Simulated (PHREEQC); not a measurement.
PHREEQC input (ion-association model, phreeqc.dat):

```
SOLUTION 1
  temp 20
  units mmol/kgw
  pH 7 charge
  C(4) 7.7
  Na 63.4
  F 48
  Si 0.46
END
```

Output (species under 1e-12 mol/kgw left out):

```
Initial solution 1.

-----------------------------Solution composition------------------------------

	Elements           Molality       Moles

	C(4)              7.700e-03   7.700e-03
	F                 4.800e-02   4.800e-02
	Na                6.340e-02   6.340e-02
	Si                4.600e-04   4.600e-04

----------------------------Description of solution----------------------------

                                       pH  =  10.813      Charge balance
                                       pe  =   4.000
    Specific Conductance (µS/cm,  20°C)  = 4869
                        Density (g/cm³)  =   1.00121
                               Volume (L)  =   1.00167
                        Activity of water  =   0.998
                 Ionic strength (mol/kgw)  =   6.532e-02
                       Mass of water (kg)  =   1.000e+00
                 Total alkalinity (eq/kg)  =   1.540e-02
                       Total CO2 (mol/kg)  =   7.700e-03
                       Temperature (°C)  =  20.00
                  Electrical balance (eq)  =  -5.791e-15
 Percent error, 100*(Cat-|An|)/(Cat+|An|)  =  -0.00
                               Iterations  =   9
                                  Total H  = 1.110154e+02
                                  Total O  = 5.553172e+01

----------------------------Distribution of species----------------------------

                                               Log       Log       Log    mole V
   Species          Molality    Activity  Molality  Activity     Gamma  cm³/mol

   OH-             5.588e-04   4.439e-04    -3.253    -3.353    -0.100     -4.06
   H+              1.824e-11   1.539e-11   -10.739   -10.813    -0.074      0.00
   H2O             5.551e+01   9.980e-01     1.744    -0.001     0.000     18.05
C(4)          7.700e-03
   CO3-2           4.850e-03   2.136e-03    -2.314    -2.670    -0.356     -4.88
   NaCO3-          1.870e-03   1.510e-03    -2.728    -2.821    -0.093     -1.04
   HCO3-           9.583e-04   7.807e-04    -3.019    -3.108    -0.089     24.64
   NaHCO3          2.183e-05   2.216e-05    -4.661    -4.654     0.007      1.80
   CO2             2.857e-08   2.900e-08    -7.544    -7.538     0.007     34.19
F             4.800e-02
   F-              4.696e-02   3.731e-02    -1.328    -1.428    -0.100     -1.18
   NaF             1.037e-03   1.053e-03    -2.984    -2.978     0.007      7.06
   HF              7.760e-10   7.877e-10    -9.110    -9.104     0.007     12.26
   HF2-            1.340e-10   1.081e-10    -9.873    -9.966    -0.093     22.01
Na            6.340e-02
   Na+             6.047e-02   4.904e-02    -1.218    -1.309    -0.091     -1.45
   NaCO3-          1.870e-03   1.510e-03    -2.728    -2.821    -0.093     -1.04
   NaF             1.037e-03   1.053e-03    -2.984    -2.978     0.007      7.06
   NaHCO3          2.183e-05   2.216e-05    -4.661    -4.654     0.007      1.80
Si            4.600e-04
   H3SiO4-         4.166e-04   3.333e-04    -3.380    -3.477    -0.097     28.04
   H4SiO4          4.102e-05   4.164e-05    -4.387    -4.380     0.007     52.53
   H2SiO4-2        2.391e-06   1.053e-06    -5.621    -5.977    -0.356     (0)

------------------------------Saturation indices-------------------------------

  Phase               SI** log IAP   log K(293 K,   1 atm)

  Chalcedony       -0.77     -4.38   -3.61  SiO2
  CO2(g)           -6.13     -7.54   -1.41  CO2
  H2(g)           -29.67    -32.75   -3.09  H2
  H2O(g)           -1.63     -0.00    1.63  H2O
  O2(g)           -25.66    -28.52   -2.85  O2
  Quartz           -0.32     -4.38   -4.06  SiO2
  SiO2(a)          -1.63     -4.38   -2.75  SiO2

**For a gas, SI = log10(fugacity). Fugacity = pressure * phi / 1 atm.
  For ideal gases, phi = 1.
```

No solid was allowed to form. SiF6-2 is the database's only silicon fluoride. Rows of some solids may be left out of the saturation table. The pe isn't typed and stays at its default of 4, so the indices of metals, sulfur and redox gases mean little.
